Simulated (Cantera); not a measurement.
Mixture: C2H4 : O2 : N2 = 1 : 6.52 : 45.7 (molar parts), equivalence ratio 0.46, at 14.8 atm, adiabatic and at constant volume. Ignition delay is the time to a rise of 400 K.

Computed with Cantera and GRI-Mech 3.0 (53 species, 325 reactions). GRI-Mech 3.0 was tuned for natural gas; its chemistry of ethylene as a main component is partial and can be far from experiment. The pressure lies above the range GRI-Mech 3.0 was tuned for (to about 10 atm).

### Question
What does this change do: pressure from 14.8 atm to 0.938 atm?

### Answer
```json
[
 {"quantity": "delay at 1248 K", "before": "0.520 ms", "after": "0.278 ms"},
 {"quantity": "delay at 1348 K", "before": "65.3 µs", "after": "0.137 ms"},
 {"quantity": "delay at 1448 K", "before": "13.8 µs", "after": "84.0 µs"},
 {"quantity": "delay at 1548 K", "before": "6.13 µs", "after": "58.0 µs"},
 {"quantity": "apparent activation energy between 1498 and 1598 K", "before": "130 kJ/mol", "after": "60 kJ/mol"}
]
```
Where the delays flatten at high temperature, the 400 K rule measures the pace of heat release, not the induction time.

### Question
What does this change do: pressure from 14.8 atm to 1.68 atm?

### Answer
```json
[
 {"quantity": "delay at 1248 K", "before": "0.520 ms", "after": "0.207 ms"},
 {"quantity": "delay at 1348 K", "before": "65.3 µs", "after": "86.3 µs"},
 {"quantity": "delay at 1448 K", "before": "13.8 µs", "after": "49.9 µs"},
 {"quantity": "delay at 1548 K", "before": "6.13 µs", "after": "33.3 µs"},
 {"quantity": "apparent activation energy between 1498 and 1598 K", "before": "130 kJ/mol", "after": "69 kJ/mol"}
]
```
Where the delays flatten at high temperature, the 400 K rule measures the pace of heat release, not the induction time.
